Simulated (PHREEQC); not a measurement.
0.032 g of hydrous ferric oxide (600 m²/g; 0.2 weak and 0.005 strong sites per Fe, Dzombak-Morel constants, diffuse double layer) in 1 kg of water with 0.1 mol/kgw of an inert sodium salt and 6.9e-07 mol/kgw ZnSO4, 7.2e-07 mol/kgw NaF and 1.7e-07 mol/kgw PbCl2, at 25 °C; the pH is set by adding NaOH or the inert anion's acid. Oxygen alone is held at its pressure in air (log pO2 = -0.68). No CO2 enters from the air. Nothing may precipitate in this run.

Base run: PHREEQC, ion-association model, wateq4f.dat. Each further column changes one thing. The table gives Zn sorbed (%).

| pH | base | no electrostatic term (-no_edl) | background salt from 0.1 to 0.01 mol/kgw | oxide from 0.032 to 0.16 g/kgw | 0.00032 mol/kgw H3BO3 added |
|---|---|---|---|---|---|
| 4 | 0.0 | 0.0 | 0.0 | 0.0 | 0.0 |
| 5.5 | 1.5 | 3.2 | 1.5 | 7.6 | 1.5 |
| 6.5 | 41.2 | 68.5 | 43.6 | 81.0 | 41.2 |
| 8 | 99.6 | 99.7 | 99.7 | 99.9 | 99.6 |
| 9.5 | 100.0 | 98.2 | 100.0 | 100.0 | 100.0 |
| 10.5 | 99.9 | 45.1 | 99.9 | 100.0 | 99.9 |
| 12 | 84.6 | 0.0 | 97.4 | 97.7 | 84.6 |

 Real BF4- forms and hydrolyses slowly; the run takes it at equilibrium.
